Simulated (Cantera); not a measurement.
## Reactions in the system Cr-H-N-O

Standard-state values (1 bar) from the NASA 1993 polynomials, evaluated with Cantera. Values are per mole of reaction as written; species without (g) are pure solids or liquids, kept so even where they would boil at 1 bar.

2 N(g) + Cr2O3 ⇌ 2 CrN + O3(g)

```json
[
 {"T (K)": "300", "ΔH° (kJ)": "96.9", "ΔS° (J/K)": "-73.1", "ΔG° (kJ)": "118.8", "log10 K": "-20.69"},
 {"T (K)": "1548", "ΔH° (kJ)": "86.6", "ΔS° (J/K)": "-89.5", "ΔG° (kJ)": "225.2", "log10 K": "-7.60"},
 {"T (K)": "1598", "ΔH° (kJ)": "86.6", "ΔS° (J/K)": "-89.6", "ΔG° (kJ)": "229.7", "log10 K": "-7.51"},
 {"T (K)": "1648", "ΔH° (kJ)": "86.5", "ΔS° (J/K)": "-89.6", "ΔG° (kJ)": "234.2", "log10 K": "-7.42"},
 {"T (K)": "1698", "ΔH° (kJ)": "86.6", "ΔS° (J/K)": "-89.6", "ΔG° (kJ)": "238.7", "log10 K": "-7.34"},
 {"T (K)": "1748", "ΔH° (kJ)": "86.7", "ΔS° (J/K)": "-89.5", "ΔG° (kJ)": "243.1", "log10 K": "-7.27"},
 {"T (K)": "1798", "ΔH° (kJ)": "86.8", "ΔS° (J/K)": "-89.4", "ΔG° (kJ)": "247.6", "log10 K": "-7.19"},
 {"T (K)": "1848", "ΔH° (kJ)": "87.0", "ΔS° (J/K)": "-89.3", "ΔG° (kJ)": "252.1", "log10 K": "-7.13"},
 {"T (K)": "1898", "ΔH° (kJ)": "87.3", "ΔS° (J/K)": "-89.2", "ΔG° (kJ)": "256.6", "log10 K": "-7.06"}
]
```

6 NO(g) + 9 H2(g) + 2 Cr2O3 ⇌ 4 CrO3(g) + 6 NH3(g)

```
T (K)  ΔH° (kJ)  ΔS° (J/K)  ΔG° (kJ)  log10 K
-----  --------  ---------  --------  -------
300       275.0     -380.3     389.1   -67.74
1548      149.7     -583.6    1053.1   -35.54
1598      147.2     -585.2    1082.4   -35.38
1648      144.8     -586.7    1111.7   -35.23
1698      142.5     -588.1    1141.0   -35.10
1748      140.2     -589.4    1170.5   -34.98
1798      137.9     -590.7    1200.0   -34.86
1848      135.7     -591.9    1229.5   -34.75
1898      133.5     -593.1    1259.2   -34.65
```
